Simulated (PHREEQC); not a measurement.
Part of a PHREEQC output (ion-association model, wateq4f.dat) (species under 1e-09 mol/kgw left out):

```
Initial solution 1.

-----------------------------Solution composition------------------------------

	Elements           Molality       Moles

	B                 2.720e-01   2.720e-01
	C(4)              4.554e-04   4.554e-04  Equilibrium with CO2(g)
	Cu(2)             2.600e-02   2.600e-02
	F                 2.080e-01   2.080e-01
	N(5)              6.700e-02   6.700e-02

----------------------------Description of solution----------------------------

                                       pH  =   1.257      Charge balance
                                       pe  =   4.000
                        Activity of water  =   0.993
                 Ionic strength (mol/kgw)  =   1.461e-01
                       Mass of water (kg)  =   1.000e+00
                 Total alkalinity (eq/kg)  =  -2.230e-01
                       Total CO2 (mol/kg)  =   4.554e-04
                       Temperature (°C)  =  14.00
                  Electrical balance (eq)  =  -9.553e-14
 Percent error, 100*(Cat-|An|)/(Cat+|An|)  =  -0.00
                               Iterations  =  11
                                  Total H  = 1.117477e+02
                                  Total O  = 5.637228e+01

----------------------------Distribution of species----------------------------

                                               Log       Log       Log    mole V
   Species          Molality    Activity  Molality  Activity     Gamma  cm³/mol

   H+              6.812e-02   5.535e-02    -1.167    -1.257    -0.090      0.00
   H2O             5.551e+01   9.926e-01     1.744    -0.003     0.000     18.03
B             2.720e-01
   H3BO3           2.189e-01   2.264e-01    -0.660    -0.645     0.015     (0)
   BF4-            4.712e-02   3.367e-02    -1.327    -1.473    -0.146     (0)
   BF3OH-          4.570e-03   3.266e-03    -2.340    -2.486    -0.146     (0)
   BF2(OH)2-       1.357e-03   9.696e-04    -2.868    -3.013    -0.146     (0)
   BF(OH)3-        5.003e-06   3.576e-06    -5.301    -5.447    -0.146     (0)
   H2BO3-          2.674e-09   1.911e-09    -8.573    -8.719    -0.146     (0)
C(4)          4.554e-04
   CO2             4.554e-04   4.710e-04    -3.342    -3.327     0.015     (0)
   CuHCO3+         1.964e-08   1.502e-08    -7.707    -7.823    -0.117     (0)
   HCO3-           4.111e-09   3.159e-09    -8.386    -8.500    -0.114     (0)
Cu(2)         2.600e-02
   Cu+2            2.599e-02   9.485e-03    -1.585    -2.023    -0.438     (0)
   CuF+            9.088e-06   6.948e-06    -5.042    -5.158    -0.117     (0)
   CuHCO3+         1.964e-08   1.502e-08    -7.707    -7.823    -0.117     (0)
   CuOH+           2.282e-09   1.701e-09    -8.642    -8.769    -0.128     (0)
F             2.080e-01
   BF4-            4.712e-02   3.367e-02    -1.327    -1.473    -0.146     (0)
   BF3OH-          4.570e-03   3.266e-03    -2.340    -2.486    -0.146     (0)
   HF              2.957e-03   3.059e-03    -2.529    -2.514     0.015     (0)
   BF2(OH)2-       1.357e-03   9.696e-04    -2.868    -3.013    -0.146     (0)
   F-              6.075e-05   4.470e-05    -4.216    -4.350    -0.133     (0)
   H2F2            3.470e-05   3.589e-05    -4.460    -4.445     0.015     (0)
   CuF+            9.088e-06   6.948e-06    -5.042    -5.158    -0.117     (0)
   BF(OH)3-        5.003e-06   3.576e-06    -5.301    -5.447    -0.146     (0)
   HF2-            6.446e-07   4.743e-07    -6.191    -6.324    -0.133     (0)
N(5)          6.700e-02
   NO3-            6.700e-02   4.862e-02    -1.174    -1.313    -0.139     (0)

------------------------------Saturation indices-------------------------------

  Phase               SI** log IAP   log K(287 K,   1 atm)

  Azurite         -22.67    -18.05    4.62  Cu3(OH)2(CO3)2
  CO2(g)           -2.00     -3.33   -1.33  CO2
  Cu(OH)2          -8.58      0.48    9.07  Cu(OH)2
  Cu2(OH)3NO3     -11.33     -1.60    9.73  Cu2(OH)3NO3
  CuCO3           -10.08    -19.71   -9.63  CuCO3
  CuF2            -10.48    -10.72   -0.25  CuF2
  CuF2:2H2O        -6.28    -10.73   -4.45  CuF2:2H2O
  H2(g)           -10.51    -13.61   -3.10  H2
  H2O(g)           -1.81     -0.00    1.81  H2O
  Malachite       -14.49     -8.78    5.70  Cu2(OH)2CO3
  O2(g)           -66.04    -68.84   -2.80  O2
  Tenorite         -7.56      0.49    8.05  CuO

**For a gas, SI = log10(fugacity). Fugacity = pressure * phi / 1 atm.
  For ideal gases, phi = 1.
```

Problem. What share of the F does its main species hold, and what mean charge does dissolved F carry?

Solution. BF4- holds 91 % of the F; over all its species the charge per F is -0.26.

No solid was allowed to form. Complexes and solids missing from the database can't appear. Constants without temperature data keep their 25 °C values here. Real BF4- forms and hydrolyses slowly; the run takes it at equilibrium. Rows of some solids may be left out of the saturation table. The pe isn't typed and stays at its default of 4, so the indices of metals, sulfur and redox gases mean little. Solids whose constants lack an enthalpy keep their 25 °C log K in the table.
